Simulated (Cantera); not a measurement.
A Cantera script and what it prints.

```python
import numpy as np
import cantera as ct

gas_names = """
    H OH Li O2 H2 H2O
""".split()
cond_names = """
    Li2O(s) Li2O(L) LiOH(s) LiOH(L) Li(cr) Li(L)
""".split()


# ... load() reads the species with a 1 bar reference pressure and builds the phases ...
species = {s.name: s for s in load("nasa_gas.yaml", gas_names) + load("nasa_condensed.yaml", cond_names)}
# Each term lists the table entries of one substance; the one whose range holds T is used.
reactions = {
    'H(g) + Li2O = OH(g) + 2 Li(g)':
        [(-1, ['H']), (-1, ['Li2O(s)', 'Li2O(L)']), (1, ['OH']), (2, ['Li'])],
    '4 LiOH = O2(g) + 2 Li2O + 2 H2(g)':
        [(-4, ['LiOH(s)', 'LiOH(L)']), (1, ['O2']), (2, ['Li2O(s)', 'Li2O(L)']), (2, ['H2'])],
    'H2O(g) + Li2O = 2 OH(g) + 2 Li':
        [(-1, ['H2O']), (-1, ['Li2O(s)', 'Li2O(L)']), (2, ['OH']), (2, ['Li(cr)', 'Li(L)'])],
}


def pick(names, T):
    return next(species[n] for n in names if species[n].thermo.min_temp <= T <= species[n].thermo.max_temp)


results = []
for label, terms in reactions.items():
    print(label)
    print("     T/K   dH/kJ  dS/(J/K)   dG/kJ   log10 K")
    for T in [300, 1300, 1450, 1600, 1750, 1900, 2050]:
        used = [(nu, pick(names, T)) for nu, names in terms]
        dH = sum(nu * s.thermo.h(T) for nu, s in used) / 1e6
        dS = sum(nu * s.thermo.s(T) for nu, s in used) / 1e3
        dG = dH - T * dS / 1e3
        logK = -dG * 1e6 / (ct.gas_constant * T * np.log(10))
        results.append((label, T, dH, dS, dG, logK, [s.name for _, s in used]))
        print(f"{T:8g} {dH:8.1f} {dS:8.1f} {dG:8.1f} {logK:8.2f}")
```

It prints:

```
H(g) + Li2O = OH(g) + 2 Li(g)
     T/K   dH/kJ  dS/(J/K)   dG/kJ   log10 K
     300    738.6    308.6    646.1  -112.49
    1300    710.4    273.8    354.4   -14.24
    1450    704.2    269.3    313.7   -11.30
    1600    697.8    265.1    273.6    -8.93
    1750    691.2    261.2    234.1    -6.99
    1900    625.9    225.7    197.0    -5.42
    2050    619.2    222.3    163.4    -4.16
4 LiOH = O2(g) + 2 Li2O + 2 H2(g)
     T/K   dH/kJ  dS/(J/K)   dG/kJ   log10 K
     300    742.4    370.6    631.2  -109.90
    1300    603.4    191.4    354.5   -14.24
    1450    594.5    184.9    326.3   -11.76
    1600    586.4    179.7    299.0    -9.76
    1750    579.1    175.3    272.4    -8.13
    1900    689.6    235.2    242.7    -6.67
    2050    683.4    232.1    207.7    -5.29
H2O(g) + Li2O = 2 OH(g) + 2 Li
     T/K   dH/kJ  dS/(J/K)   dG/kJ   log10 K
     300    919.3    199.1    859.5  -149.65
    1300    925.2    219.8    639.5   -25.69
    1450    922.6    217.9    606.6   -21.85
    1600    919.7    216.0    574.1   -18.74
    1750    916.7    214.2    541.8   -16.17
    1900    855.0    180.7    511.6   -14.06
    2050    851.9    179.2    484.6   -12.35
```

Cantera with NASA thermochemical tables; ideal gases at 1 bar, condensed phases pure. Condensed species are held in their standard states even where they would react or evaporate.
